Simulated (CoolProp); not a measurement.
The fluid at 293.15 K and 0.196 MPa is throttled through a valve to 0.0503 MPa with no heat exchange. The same conditions are run with several fluids, on thermodynamics alone (safety and materials aside).

Model: reference Helmholtz-energy equation of state of each fluid (chlorine: Thol 2021; CF3OCH3 (HFE-143m): Akasaka 2012; propylene: Lemmon 2013; carbonyl sulfide: Lemmon 2006; R410A: Lemmon 2003), in CoolProp. Blends and air are pseudo-pure fits.

### Question
Rank chlorine, CF3OCH3 (HFE-143m), propylene, carbonyl sulfide, R410A by temperature change (K), highest first.

### Answer
propylene (-2.7), carbonyl sulfide (-3.1), R410A (-3.2), CF3OCH3 (HFE-143m) (-3.9), chlorine (-4.6)

```json
[
 {"fluid": "chlorine", "final density (kg/m³)": "1.50"},
 {"fluid": "CF3OCH3 (HFE-143m)", "final density (kg/m³)": "2.12"},
 {"fluid": "propylene", "final density (kg/m³)": "0.883"},
 {"fluid": "carbonyl sulfide", "final density (kg/m³)": "1.26"},
 {"fluid": "R410A", "final density (kg/m³)": "1.53"}
]
```
